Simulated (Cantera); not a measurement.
Input: 1 mol SiC, 0.15 mol CO₂, 920 mol N₂, at 133 Pa.

These are equilibrium values from Cantera (NASA tables, ideal gas, pure condensed phases), not measurements of a reactor. Candidate condensed phases: C, Si, SiC, SiO₂, Si₂N₂O, Si₃N₄; 34 gas species. N₂ is the only nitrogen source here; it is nearly inert below about 1500 K, so the nitride shown seldom forms there in practice. Mutual solubility and eutectic melting of coexisting phases are not modelled. Kinetics and transport are ignored.

Q: Which condensed phases are stable at each of these points (T (K)): 1125, 1175, 1225, 1275, 1325, 1375, 1425?

A: 
```tsv
T (K)	condensed phases	Si condensed (%)
1125	C(graphite) + Si₂N₂O(s) + Si₃N₄(s)	100.0
1175	C(graphite) + Si₂N₂O(s) + Si₃N₄(s)	100.0
1225	C(graphite) + Si₂N₂O(s) + Si₃N₄(s)	100.0
1275	C(graphite) + SiC(s) + Si₂N₂O(s)	100.0
1325	SiC(s) + Si₂N₂O(s)	99.9
1375	SiC(s) + Si₂N₂O(s)	99.7
1425	SiC(s) + Si₂N₂O(s)	98.3
```

From 1125 K to 1225 K the condensed part is C(graphite) + Si₂N₂O(s) + Si₃N₄(s). At 1275 K the condensed part is C(graphite) + SiC(s) + Si₂N₂O(s). From 1325 K to 1425 K the condensed part is SiC(s) + Si₂N₂O(s).
